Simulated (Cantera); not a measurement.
Reactions in the system Al-N-O

Standard-state values (1 bar) from the NASA 1993 polynomials, evaluated with Cantera. Values are per mole of reaction as written; species without (g) are pure solids or liquids, kept so even where they would boil at 1 bar.

6 Al(g) + 3 N₂O(g) ⇌ O₃(g) + 6 AlN

```csv
T (K),ΔH° (kJ),ΔS° (J/K),ΔG° (kJ),log10 K
848,-3972.3,-1262.2,-2901.9,178.75
898,-3969.6,-1259.1,-2838.9,165.13
948,-3966.8,-1256.1,-2776.0,152.95
998,-3964.0,-1253.2,-2713.2,142.01
1048,-3961.2,-1250.5,-2650.7,132.11
1098,-3958.3,-1247.8,-2588.2,123.12
1148,-3955.5,-1245.3,-2525.9,114.93
```

5 N₂O(g) + 3 Al₂O(g) ⇌ 4 NO₂(g) + 6 AlN

```
T (K)  ΔH° (kJ)  ΔS° (J/K)  ΔG° (kJ)  log10 K
-----  --------  ---------  --------  -------
848     -1731.6     -758.2   -1088.6    67.05
898     -1729.5     -755.8   -1050.7    61.12
948     -1727.3     -753.5   -1013.0    55.81
998     -1725.0     -751.2    -975.4    51.05
1048    -1722.8     -749.0    -937.9    46.74
1098    -1720.5     -746.8    -900.5    42.84
1148    -1718.2     -744.7    -863.2    39.28
```
